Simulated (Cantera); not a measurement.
## Reactions in the system H-Li-O

Standard-state values (1 bar) from the NASA 1993 polynomials, evaluated with Cantera. Values are per mole of reaction as written; species without (g) are pure solids or liquids, kept so even where they would boil at 1 bar.

2 LiOH ⇌ 2 Li(g) + 2 O(g) + H2(g)

```tsv
T (K)	ΔH° (kJ)	ΔS° (J/K)	ΔG° (kJ)	log10 K	condensed phases
548	1785.8	643.0	1433.4	-136.63	LiOH(s)
648	1783.5	639.1	1369.3	-110.38	LiOH(s)
748	1738.5	578.4	1305.8	-91.19	LiOH(l)
848	1732.4	570.8	1248.4	-76.90	LiOH(l)
948	1726.3	564.0	1191.6	-65.66	LiOH(l)
1048	1720.3	557.9	1135.5	-56.60	LiOH(l)
1148	1714.2	552.5	1080.0	-49.14	LiOH(l)
```
